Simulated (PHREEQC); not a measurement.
Part of a PHREEQC output (ion-association model, phreeqc.dat) (species under 1e-09 mol/kgw left out):

```
Initial solution 1.

-----------------------------Solution composition------------------------------

	Elements           Molality       Moles

	C(4)              7.900e-03   7.900e-03
	N(-3)             1.580e-02   1.580e-02

----------------------------Description of solution----------------------------

                                       pH  =   9.210      Charge balance
                                       pe  =   4.000
    Specific Conductance (µS/cm,  25°C)  = 990
                        Density (g/cm³)  =   0.99730
                               Volume (L)  =   1.00347
                        Activity of water  =   1.000
                 Ionic strength (mol/kgw)  =   9.365e-03
                       Mass of water (kg)  =   1.000e+00
                 Total alkalinity (eq/kg)  =   1.580e-02
                       Total CO2 (mol/kg)  =   7.900e-03
                       Temperature (°C)  =  25.00
                  Electrical balance (eq)  =   2.601e-11
 Percent error, 100*(Cat-|An|)/(Cat+|An|)  =   0.00
                               Iterations  =   5
                                  Total H  = 1.110757e+02
                                  Total O  = 5.552993e+01

----------------------------Distribution of species----------------------------

                                               Log       Log       Log    mole V
   Species          Molality    Activity  Molality  Activity     Gamma  cm³/mol

   OH-             1.816e-05   1.639e-05    -4.741    -4.785    -0.044     -4.04
   H2O             5.551e+01   9.996e-01     1.744    -0.000     0.000     18.07
C(4)          7.900e-03
   HCO3-           7.163e-03   6.501e-03    -2.145    -2.187    -0.042     24.76
   CO3-2           7.281e-04   4.940e-04    -3.138    -3.306    -0.169     -5.02
   CO2             9.005e-06   9.024e-06    -5.046    -5.045     0.001     34.43
N(-3)         1.580e-02
   NH4+            8.637e-03   7.774e-03    -2.064    -2.109    -0.046     18.02
   NH3             7.163e-03   7.178e-03    -2.145    -2.144     0.001     24.42

------------------------------Saturation indices-------------------------------

  Phase               SI** log IAP   log K(298 K,   1 atm)

  CO2(g)           -3.58     -5.04   -1.47  CO2
  H2(g)           -26.47    -29.57   -3.10  H2
  H2O(g)           -1.50     -0.00    1.50  H2O
  NH3(g)           -3.94     -2.14    1.80  NH3
  O2(g)           -30.35    -33.24   -2.89  O2

**For a gas, SI = log10(fugacity). Fugacity = pressure * phi / 1 atm.
  For ideal gases, phi = 1.
```

### Question
What share of the N does its main species hold, and what mean charge does dissolved N carry?

### Answer
NH4+ holds 55 % of the N; over all its species the charge per N is 0.55.

Precipitation was switched off in this run. Rows of some solids may be left out of the saturation table. The pe isn't typed and stays at its default of 4, so the indices of metals, sulfur and redox gases mean little.
